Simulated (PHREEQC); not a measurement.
Part of a PHREEQC output (ion-association model, wateq4f.dat) (species under 1e-09 mol/kgw left out):

```
Initial solution 1.

-----------------------------Solution composition------------------------------

	Elements           Molality       Moles

	K                 4.800e-01   4.800e-01
	N(-3)             2.400e-03   2.400e-03
	P                 1.600e-01   1.600e-01
	Si                1.800e-03   1.800e-03

----------------------------Description of solution----------------------------

                                       pH  =  12.160      Charge balance
                                       pe  =   4.000
                        Activity of water  =   0.989
                 Ionic strength (mol/kgw)  =   9.003e-01
                       Mass of water (kg)  =   1.000e+00
                 Total alkalinity (eq/kg)  =   3.224e-01
                       Temperature (°C)  =  25.00
                  Electrical balance (eq)  =   5.773e-14
 Percent error, 100*(Cat-|An|)/(Cat+|An|)  =   0.00
                               Iterations  =  11
                                  Total H  = 1.110756e+02
                                  Total O  = 5.617782e+01

----------------------------Distribution of species----------------------------

                                               Log       Log       Log    mole V
   Species          Molality    Activity  Molality  Activity     Gamma  cm³/mol

   OH-             2.440e-02   1.432e-02    -1.613    -1.844    -0.231     (0)
   H2O             5.551e+01   9.887e-01     1.744    -0.005     0.000     18.07
K             4.800e-01
   K+              4.765e-01   2.885e-01    -0.322    -0.540    -0.218     (0)
   KHPO4-          3.458e-03   2.283e-03    -2.461    -2.642    -0.180     (0)
N(-3)         2.400e-03
   NH3             2.396e-03   2.396e-03    -2.620    -2.620     0.000     (0)
   NH4+            3.749e-06   2.906e-06    -5.426    -5.537    -0.111     (0)
P             1.600e-01
   PO4-3           1.334e-01   2.647e-03    -0.875    -2.577    -1.702     (0)
   HPO4-2          2.317e-02   4.058e-03    -1.635    -2.392    -0.757     (0)
   KHPO4-          3.458e-03   2.283e-03    -2.461    -2.642    -0.180     (0)
   H2PO4-          6.842e-08   4.517e-08    -7.165    -7.345    -0.180     (0)
Si            1.800e-03
   H3SiO4-         1.366e-03   8.317e-04    -2.865    -3.080    -0.215     (0)
   H2SiO4-2        4.311e-04   8.186e-05    -3.365    -4.087    -0.721     (0)
   H4SiO4          3.169e-06   3.899e-06    -5.499    -5.409     0.090     (0)

------------------------------Saturation indices-------------------------------

  Phase               SI** log IAP   log K(298 K,   1 atm)

  Chalcedony       -1.85     -5.40   -3.55  SiO2
  Cristobalite     -1.81     -5.40   -3.59  SiO2
  H2(g)           -32.32    -35.47   -3.15  H2
  H2O(g)           -1.51     -0.00    1.51  H2O
  NH3(g)           -4.39     -2.62    1.77  NH3
  O2(g)           -18.56    -21.45   -2.89  O2
  Quartz           -1.42     -5.40   -3.98  SiO2
  Silicagel        -2.38     -5.40   -3.02  SiO2
  SiO2(a)          -2.69     -5.40   -2.71  SiO2

**For a gas, SI = log10(fugacity). Fugacity = pressure * phi / 1 atm.
  For ideal gases, phi = 1.
```

### Question
What share of the Si does its main species hold, and what mean charge does dissolved Si carry?

### Answer
H3SiO4- holds 76 % of the Si; over all its species the charge per Si is -1.24.

This is a speciation only: nothing precipitates in the calculation. Caution: at this ionic strength the ion-association model is outside its range; a Pitzer model would be the better tool where its parameters exist. H3PO4, which wateq4f.dat lacks, is added to it with the constant of phreeqc.dat. Rows of some solids may be left out of the saturation table. The pe isn't typed and stays at its default of 4, so the indices of metals, sulfur and redox gases mean little.
